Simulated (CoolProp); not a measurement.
CHF3 (R23) at 236.58 K and 0.272 MPa flows at 3.3 m/s in a round tube of 12.7 mm bore and 0.25 µm roughness, fully developed (64/Re and Nu = 3.66 if laminar; Colebrook and Gnielinski if turbulent). Each further row changes one setting.

Computed with CoolProp (reference Helmholtz-energy equation of state, Penoncello 2003).

```json
[
 {"case": "as stated", "Reynolds number": "35900", "Darcy friction factor": "0.0226", "pressure drop (Pa/m)": "98.5", "heat-transfer coefficient (W/(m² K))": "72.6", "mass flow (kg/h)": "15.3"},
 {"case": "velocity 6.6 m/s", "Reynolds number": "71800", "Darcy friction factor": "0.0194", "pressure drop (Pa/m)": "338", "heat-transfer coefficient (W/(m² K))": "125", "mass flow (kg/h)": "30.6"},
 {"case": "diameter 25.4 mm", "Reynolds number": "71800", "Darcy friction factor": "0.0193", "pressure drop (Pa/m)": "42.2", "heat-transfer coefficient (W/(m² K))": "62.6", "mass flow (kg/h)": "61.3"}
]
```

Viscosity comes from a separate model (Shan 2000). Thermal conductivity comes from a separate model (Shan 2000).
